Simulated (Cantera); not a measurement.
A closed system holds: 1 mol SiH2Cl2, a varied amount of C2H2, 12 mol H2, at 54.0 mbar.

Equilibrium computed with Cantera from the NASA thermochemical tables; the gas is ideal and each condensed phase is pure. Candidate condensed phases: C, C6H6, C7H8, C8H18, Si, SiC; 109 gas species. Mutual solubility and eutectic melting of coexisting phases are not modelled. The tables' values for SiCl3 are old estimates. Rates play no part.

Stable condensed phases, one row left out:

```
T in K \ n(C2H2) in mol
         0.0062  0.012  0.023  0.043  0.082   0.16    0.3
   2500       A      A      A      A      A      B      B
   2300       C      C      D      D      D      D      B
   2100       D      D      D      D      D      D      D
   1900       D      D      D      D      D      D      D
   1700       D      D      D      D      D      D      B
   1500       D      D      D      D      D      D      D
   1100       D      D      D      D      D      D      B
    900       D      D      D      D      D      D      B
```

A: gas only; B: SiC; C: Si; D: Si + SiC.

Give the row for 1300 K.

0.0062: Si + SiC; 0.012: Si + SiC; 0.023: Si + SiC; 0.043: Si + SiC; 0.082: Si + SiC; 0.16: Si + SiC; 0.3: Si + SiC.
